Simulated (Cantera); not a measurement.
Input: 1 mol TiN, 0.055 mol C, 8.4 mol H₂, equilibrated at 1.33 mbar.

Cantera equilibrium calculation (NASA polynomials, part measured and part estimated; ideal gas, pure solids and liquids). Candidate condensed phases: C, C₆H₆, C₇H₈, C₈H₁₈, Ti, TiC, TiN; 93 gas species. Equilibrium is a limit: real reactors are often held back by kinetics, nucleation or transport. All values below are at 2873 K.

Base state: H 0.827, H₂ 0.0825, Ti 0.0591, N₂ 0.0287, C 0.00111, HCN 0.000795, CN 0.000725, HNC 0.000135 (mole fractions); condensed: gas only.

Question: What changes in the equilibrium state with this change: pressure from 1.33 mbar to 13.3 mbar?

Answer: 
```json
[
 {"species": "H", "before": "0.827", "after": "0.539"},
 {"species": "H₂", "before": "0.0825", "after": "0.350"},
 {"species": "Ti", "before": "0.0591", "after": "0.0725"},
 {"species": "N₂", "before": "0.0287", "after": "0.0359"},
 {"species": "C₃", "before": "6.16e-5", "after": "4.74e-6"},
 {"species": "C₂", "before": "5.94e-5", "after": "4.99e-6"},
 {"species": "TiC(s), mol", "before": "0", "after": "0.0191"}
]
```
TiC: taken at fixed stoichiometry.
